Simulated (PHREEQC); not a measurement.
0.23 g of hydrous ferric oxide (600 m²/g; 0.2 weak and 0.005 strong sites per Fe, Dzombak-Morel constants, diffuse double layer) in 1 kg of water with 0.05 mol/kgw of an inert sodium salt and 0.00012 mol/kgw CuSO4 and 2.3e-06 mol/kgw NaF, at 25 °C; the pH is set by adding NaOH or the inert anion's acid. O2 is buffered at 0.21 atm. No CO2 enters from the air. Nothing may precipitate in this run.

Base run: PHREEQC, ion-association model, wateq4f.dat. Each further column changes one thing. The table gives F sorbed (%).

```json
[
 {"pH": "3", "base": "46.8", "no electrostatic term (-no_edl)": "___", "background salt from 0.05 to 0.005 mol/kgw": "___", "oxide from 0.23 to 1.2 g/kgw": "___", "0.0011 mol/kgw CdCl2 added": "45.6"},
 {"pH": "3.5", "base": "56.7", "no electrostatic term (-no_edl)": "0.8", "background salt from 0.05 to 0.005 mol/kgw": "___", "oxide from 0.23 to 1.2 g/kgw": "95.5", "0.0011 mol/kgw CdCl2 added": "55.5"},
 {"pH": "4", "base": "57.6", "no electrostatic term (-no_edl)": "0.9", "background salt from 0.05 to 0.005 mol/kgw": "84.2", "oxide from 0.23 to 1.2 g/kgw": "95.5", "0.0011 mol/kgw CdCl2 added": "56.6"},
 {"pH": "5", "base": "43.3", "no electrostatic term (-no_edl)": "1.0", "background salt from 0.05 to 0.005 mol/kgw": "59.6", "oxide from 0.23 to 1.2 g/kgw": "91.2", "0.0011 mol/kgw CdCl2 added": "42.9"},
 {"pH": "5.5", "base": "33.9", "no electrostatic term (-no_edl)": "0.9", "background salt from 0.05 to 0.005 mol/kgw": "43.7", "oxide from 0.23 to 1.2 g/kgw": "85.1", "0.0011 mol/kgw CdCl2 added": "33.7"},
 {"pH": "6", "base": "26.5", "no electrostatic term (-no_edl)": "0.9", "background salt from 0.05 to 0.005 mol/kgw": "32.2", "oxide from 0.23 to 1.2 g/kgw": "74.2", "0.0011 mol/kgw CdCl2 added": "___"},
 {"pH": "6.5", "base": "20.0", "no electrostatic term (-no_edl)": "0.9", "background salt from 0.05 to 0.005 mol/kgw": "23.8", "oxide from 0.23 to 1.2 g/kgw": "57.9", "0.0011 mol/kgw CdCl2 added": "___"},
 {"pH": "7", "base": "13.4", "no electrostatic term (-no_edl)": "1.0", "background salt from 0.05 to 0.005 mol/kgw": "16.4", "oxide from 0.23 to 1.2 g/kgw": "39.1", "0.0011 mol/kgw CdCl2 added": "14.9"},
 {"pH": "8", "base": "3.0", "no electrostatic term (-no_edl)": "1.1", "background salt from 0.05 to 0.005 mol/kgw": "3.7", "oxide from 0.23 to 1.2 g/kgw": "___", "0.0011 mol/kgw CdCl2 added": "4.5"},
 {"pH": "8.5", "base": "1.1", "no electrostatic term (-no_edl)": "0.9", "background salt from 0.05 to 0.005 mol/kgw": "1.3", "oxide from 0.23 to 1.2 g/kgw": "3.6", "0.0011 mol/kgw CdCl2 added": "1.7"},
 {"pH": "9", "base": "0.4", "no electrostatic term (-no_edl)": "0.6", "background salt from 0.05 to 0.005 mol/kgw": "0.4", "oxide from 0.23 to 1.2 g/kgw": "1.3", "0.0011 mol/kgw CdCl2 added": "0.6"}
]
```

What belongs in the gaps?


- 3, no electrostatic term (-no_edl): 0.5
- 3, background salt from 0.05 to 0.005 mol/kgw: 84.3
- 3, oxide from 0.23 to 1.2 g/kgw: 93.5
- 3.5, background salt from 0.05 to 0.005 mol/kgw: 87.4
- 6, 0.0011 mol/kgw CdCl2 added: 26.4
- 6.5, 0.0011 mol/kgw CdCl2 added: 20.3
- 8, oxide from 0.23 to 1.2 g/kgw: 9.2

The database's constant for dissolved Cu(OH)2 is higher than later reviews accept. The oxide is taken as insoluble; below pH 4 it would dissolve. In at least one series the solution becomes supersaturated in solids that the run did not let form, among them Cu(OH)2, Brochantite, Atacamite, Cd(OH)2.
